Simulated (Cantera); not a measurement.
Input (Python, Cantera) and output of one run.

```python
import numpy as np
import cantera as ct

gas_names = [...]  # 109 gases of nasa_gas.yaml made of C, Cl, H, Si
cond_names = """
    C(gr) C6H6(L) C7H8(L) C8H18(L),n-octa Si(cr) Si(L) SiC(b)
""".split()


# ... load() reads the species with a 1 bar reference pressure and builds the phases ...
atoms = {
    'CH3SiH3': {'C': 1, 'H': 6, 'Si': 1},
    'HCl': {'H': 1, 'CL': 1},
    'H2': {'H': 2},
}
top_T = {'C(gr)': 4500, 'SiC(b)': 3050}  # K; cautious upper limits of use, not melting points


# ... equilibrate(T, P, feed) seeds the gas with the atoms and calls Mixture.equilibrate('TP', solver="vcs", rtol=1e-11, max_steps=5000) ...
results = []
P = 1000  # Pa
for T in [998, 1098, 1198, 1298, 1398, 1498, 1598, 1698, 1798, 1898, 1998, 2098, 2198, 2298]:
    for m in [48, 80, 140, 230, 380, 640, 1100, 1800]:
        feed = {'CH3SiH3': 1, 'HCl': 0.019, 'H2': m}  # mol
        mix = equilibrate(T, P, feed)
        results.append((T, P, feed, dict(zip(mix.species_names, mix.species_moles))))

for T, P, feed, n in results:
    print(f"{T:7g} {feed['H2']:10.4g}  " + (" + ".join(c for c in cond_names if n.get(c, 0) > 1e-12) or "gas only"))
```

It prints:

```
    998         48  Si(cr) + SiC(b)
    998         80  Si(cr) + SiC(b)
    998        140  Si(cr) + SiC(b)
    998        230  Si(cr) + SiC(b)
    998        380  Si(cr) + SiC(b)
    998        640  Si(cr) + SiC(b)
    998       1100  Si(cr) + SiC(b)
    998       1800  Si(cr) + SiC(b)
   1098         48  Si(cr) + SiC(b)
   1098         80  Si(cr) + SiC(b)
   1098        140  Si(cr) + SiC(b)
   1098        230  Si(cr) + SiC(b)
   1098        380  Si(cr) + SiC(b)
   1098        640  Si(cr) + SiC(b)
   1098       1100  Si(cr) + SiC(b)
   1098       1800  Si(cr) + SiC(b)
   1198         48  SiC(b)
   1198         80  Si(cr) + SiC(b)
   1198        140  Si(cr) + SiC(b)
   1198        230  Si(cr) + SiC(b)
   1198        380  Si(cr) + SiC(b)
   1198        640  Si(cr) + SiC(b)
   1198       1100  Si(cr) + SiC(b)
   1198       1800  Si(cr) + SiC(b)
   1298         48  SiC(b)
   1298         80  Si(cr) + SiC(b)
   1298        140  Si(cr) + SiC(b)
   1298        230  Si(cr) + SiC(b)
   1298        380  Si(cr) + SiC(b)
   1298        640  Si(cr) + SiC(b)
   1298       1100  Si(cr) + SiC(b)
   1298       1800  Si(cr) + SiC(b)
   1398         48  SiC(b)
   1398         80  SiC(b)
   1398        140  SiC(b)
   1398        230  SiC(b)
   1398        380  SiC(b)
   1398        640  SiC(b)
   1398       1100  SiC(b)
   1398       1800  SiC(b)
   1498         48  SiC(b)
   1498         80  SiC(b)
   1498        140  SiC(b)
   1498        230  SiC(b)
   1498        380  SiC(b)
   1498        640  SiC(b)
   1498       1100  SiC(b)
   1498       1800  SiC(b)
   1598         48  SiC(b)
   1598         80  SiC(b)
   1598        140  SiC(b)
   1598        230  SiC(b)
   1598        380  SiC(b)
   1598        640  SiC(b)
   1598       1100  SiC(b)
   1598       1800  SiC(b)
   1698         48  SiC(b)
   1698         80  SiC(b)
   1698        140  SiC(b)
   1698        230  SiC(b)
   1698        380  SiC(b)
   1698        640  SiC(b)
   1698       1100  SiC(b)
   1698       1800  SiC(b)
   1798         48  SiC(b)
   1798         80  SiC(b)
   1798        140  SiC(b)
   1798        230  SiC(b)
   1798        380  SiC(b)
   1798        640  SiC(b)
   1798       1100  SiC(b)
   1798       1800  SiC(b)
   1898         48  SiC(b)
   1898         80  SiC(b)
   1898        140  SiC(b)
   1898        230  SiC(b)
   1898        380  SiC(b)
   1898        640  SiC(b)
   1898       1100  SiC(b)
   1898       1800  SiC(b)
   1998         48  SiC(b)
   1998         80  SiC(b)
   1998        140  SiC(b)
   1998        230  SiC(b)
   1998        380  SiC(b)
   1998        640  SiC(b)
   1998       1100  SiC(b)
   1998       1800  SiC(b)
   2098         48  SiC(b)
   2098         80  SiC(b)
   2098        140  SiC(b)
   2098        230  SiC(b)
   2098        380  SiC(b)
   2098        640  gas only
   2098       1100  gas only
   2098       1800  gas only
   2198         48  SiC(b)
   2198         80  SiC(b)
   2198        140  SiC(b)
   2198        230  gas only
   2198        380  gas only
   2198        640  gas only
   2198       1100  gas only
   2198       1800  gas only
   2298         48  C(gr) + SiC(b)
   2298         80  C(gr)
   2298        140  gas only
   2298        230  gas only
   2298        380  gas only
   2298        640  gas only
   2298       1100  gas only
   2298       1800  gas only
```

Cantera equilibrium calculation (NASA polynomials, part measured and part estimated; ideal gas, pure solids and liquids). The feed counts by its element totals alone. Mutual solubility and eutectic melting of coexisting phases are not modelled. The tables' values for SiCl3 are old estimates.
